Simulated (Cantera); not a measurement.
Input: 1 mol Fe, 1.9 mol NH₃, a varied amount of CO, held at 650 °C and 23000 Pa.

Equilibrium computed with Cantera from the NASA thermochemical tables; the gas is ideal and each condensed phase is pure. Candidate condensed phases: C, C₆H₆, C₇H₈, C₈H₁₈, Fe, Fe(CO)₅, FeO, Fe(OH)₂, Fe(OH)₃, Fe₂O₃, Fe₃O₄, H₂O; 140 gas species. The tables' stoichiometric FeO is somewhat more stable than real wüstite, so its field is too wide. FeO: taken at fixed stoichiometry. Condensed phases not in the tables: cementite and carbon dissolved in iron. Rates play no part.

x: gas mole fraction; n: condensed amount in mol.

```
n(CO) (mol)   x CO    x H₂  x CO₂    x N₂    x H₂O     x CH₄    x NH₃  n C(graphite)  n Fe(α)  n FeO(s)
-----------  -----  ------  -----  ------  -------  --------  -------  -------------  -------  --------
4.6          0.379   0.335  0.104   0.131   0.0451   0.00600  1.63e-5           1.04     1.00         0
6.4          0.408     [?]    [?]     [?]   0.0440       [?]      [?]            [?]      [?]       [?]
9.1          0.464   0.241  0.156  0.0957   0.0398   0.00311  8.51e-6           2.91        0      1.00
13           0.515   0.184  0.192  0.0738   0.0337   0.00181  4.99e-6           3.88        0      1.00
18           0.552     [?]    [?]     [?]      [?]       [?]      [?]            [?]        0      1.00
26           0.585   0.103  0.248  0.0419   0.0214  0.000569  1.57e-6           7.10        0      1.00
36           0.607  0.0771  0.267  0.0314   0.0166  0.000318  8.82e-7           9.57        0      1.00
51           0.625  0.0559  0.284  0.0229   0.0124  0.000167  4.65e-7           13.3        0      1.00
72           0.638  0.0404  0.296  0.0166  0.00916   8.73e-5  2.43e-7           18.5        0      1.00
```

Some entries are withheld; supply them.


- 6.4, x H₂: 0.304
- 6.4, x CO₂: 0.121
- 6.4, x N₂: 0.119
- 6.4, x CH₄: 0.00493
- 6.4, x NH₃: 1.34e-5
- 6.4, n C(graphite): 2.15
- 6.4, n Fe(α): 0.126
- 6.4, n FeO(s): 0.874
- 18, x H₂: 0.141
- 18, x CO₂: 0.221
- 18, x N₂: 0.0571
- 18, x H₂O: 0.0277
- 18, x CH₄: 0.00107
- 18, x NH₃: 2.95e-6
- 18, n C(graphite): 5.12
